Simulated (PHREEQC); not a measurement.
A solution holds 10 mmol/kgw HF, 0.26 mmol/kgw (NH4)2SiF6, 1.6 mmol/kgw H3PO4 and 0.049 mmol/kgw H2SO4, at 20 °C. Closed to the air; pH follows from the charge balance.

All values are PHREEQC results (ion-association model, phreeqc.dat), not measurements.

### Question
Give the saturation index SI = log(IAP/K) of SiO2(a) (SiO2), Chalcedony (SiO2), Quartz (SiO2), before anything precipitates. Which could form?

### Answer
SiO2(a) -4.91; Chalcedony -4.06; Quartz -3.61. All of them are undersaturated. (pH 2.51.)

SiF6-2 is the database's only silicon fluoride.
